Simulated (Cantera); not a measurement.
Cantera with NASA thermochemical tables; ideal gases at 1 bar, condensed phases pure. Values are per mole of reaction as written; species without (g) are pure solids or liquids, kept so even where they would boil at 1 bar.

2 C₃H₈(g) + 9 O₂(g) + 12 K(g) ⇌ 8 H₂(g) + 6 K₂CO₃, with ΔH° = -7759.3 kJ and ΔS° = -2330.8 J/K at 300 K.

Question: How far is the shortcut ΔG° ≈ ΔH°(300 K) − T·ΔS°(300 K) from the full temperature-dependent value at 648, 723, 798, 873, 948, 1023, 1098, 1173 K?

Answer: 
```csv
T (K),shortcut (kJ),full (kJ),difference (kJ),difference in log10 K
648,-6248.9,-6293.1,44.1,-3.56
723,-6074.1,-6137.4,63.3,-4.57
798,-5899.3,-5984.6,85.3,-5.58
873,-5724.5,-5834.7,110.2,-6.59
948,-5549.7,-5687.4,137.7,-7.59
1023,-5374.9,-5542.8,167.8,-8.57
1098,-5200.1,-5400.7,200.6,-9.54
1173,-5025.3,-5261.2,236.0,-10.51
```
The shortcut ignores the heat-capacity change of the reaction.
